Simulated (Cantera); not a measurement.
**Adiabatic ignition**

An adiabatic, constant-volume homogeneous reactor starts with 19.2 % CH4, 18.3 % O2, 62.3 % N2, 0.117 % C2H6, equivalence ratio 2.1, at 1600 K and 0.642 atm.

Detailed kinetics in Cantera: GRI-Mech 3.0 (53 species, 325 reactions).

```json
[
 {"t (s)": "6.00e-6", "T (K)": "1600", "P (bar)": "0.650", "x CH4": "0.192", "x O2": "0.183", "x H2O2": "4.63e-8", "x H2O": "1.47e-6", "x CH2O": "6.92e-7"},
 {"t (s)": "1.66e-5", "T (K)": "1599", "P (bar)": "0.650", "x CH4": "0.192", "x O2": "0.183", "x H2O2": "1.88e-7", "x H2O": "9.37e-6", "x CH2O": "5.73e-6"},
 {"t (s)": "4.58e-5", "T (K)": "1599", "P (bar)": "0.650", "x CH4": "0.192", "x O2": "0.183", "x H2O2": "4.77e-7", "x H2O": "7.39e-5", "x CH2O": "4.97e-5"},
 {"t (s)": "0.000126", "T (K)": "1600", "P (bar)": "0.650", "x CH4": "0.191", "x O2": "0.182", "x H2O2": "9.63e-7", "x H2O": "0.000622", "x CH2O": "0.000392"},
 {"t (s)": "0.000349", "T (K)": "1630", "P (bar)": "0.664", "x CH4": "0.182", "x O2": "0.177", "x H2O2": "5.17e-6", "x H2O": "0.00665", "x CH2O": "0.00255"},
 {"t (s)": "0.000964", "T (K)": "2764", "P (bar)": "1.38", "x CH4": "1.73e-11", "x O2": "0.000112", "x H2O2": "1.75e-8", "x H2O": "0.120", "x CH2O": "1.47e-8"},
 {"t (s)": "0.00266", "T (K)": "2762", "P (bar)": "1.38", "x CH4": "1.67e-11", "x O2": "0.000114", "x H2O2": "1.76e-8", "x H2O": "0.120", "x CH2O": "1.45e-8"},
 {"t (s)": "0.00735", "T (K)": "2762", "P (bar)": "1.38", "x CH4": "1.67e-11", "x O2": "0.000114", "x H2O2": "1.76e-8", "x H2O": "0.120", "x CH2O": "1.45e-8"},
 {"t (s)": "0.0203", "T (K)": "2762", "P (bar)": "1.38", "x CH4": "1.67e-11", "x O2": "0.000114", "x H2O2": "1.76e-8", "x H2O": "0.120", "x CH2O": "1.45e-8"},
 {"t (s)": "0.0560", "T (K)": "2762", "P (bar)": "1.38", "x CH4": "1.67e-11", "x O2": "0.000114", "x H2O2": "1.76e-8", "x H2O": "0.120", "x CH2O": "1.45e-8"},
 {"t (s)": "0.155", "T (K)": "2762", "P (bar)": "1.38", "x CH4": "1.67e-11", "x O2": "0.000114", "x H2O2": "1.76e-8", "x H2O": "0.120", "x CH2O": "1.45e-8"},
 {"t (s)": "0.427", "T (K)": "2762", "P (bar)": "1.38", "x CH4": "1.67e-11", "x O2": "0.000114", "x H2O2": "1.76e-8", "x H2O": "0.120", "x CH2O": "1.45e-8"},
 {"t (s)": "1.18", "T (K)": "2762", "P (bar)": "1.38", "x CH4": "1.67e-11", "x O2": "0.000114", "x H2O2": "1.76e-8", "x H2O": "0.120", "x CH2O": "1.45e-8"},
 {"t (s)": "3.26", "T (K)": "2762", "P (bar)": "1.38", "x CH4": "1.67e-11", "x O2": "0.000114", "x H2O2": "1.76e-8", "x H2O": "0.120", "x CH2O": "1.45e-8"},
 {"t (s)": "9.00", "T (K)": "2762", "P (bar)": "1.38", "x CH4": "1.67e-11", "x O2": "0.000114", "x H2O2": "1.76e-8", "x H2O": "0.120", "x CH2O": "1.45e-8"}
]
```
x: mole fraction; the columns are a selection and need not sum to one.

```json
{
  "time_of_steepest_temperature_rise": "0.534 ms",
  "temperature at 9.00 s": "2762 K",
  "equilibrium_temperature": "2762 K",
  "x(CH4) at 9.00 s": "1.67e-11 (gas-phase equilibrium 1.87e-11)",
  "x(O2) at 9.00 s": "0.000114 (gas-phase equilibrium 0.000114)",
  "x(H2O2) at 9.00 s": "1.76e-8 (gas-phase equilibrium 1.76e-8)"
}
```
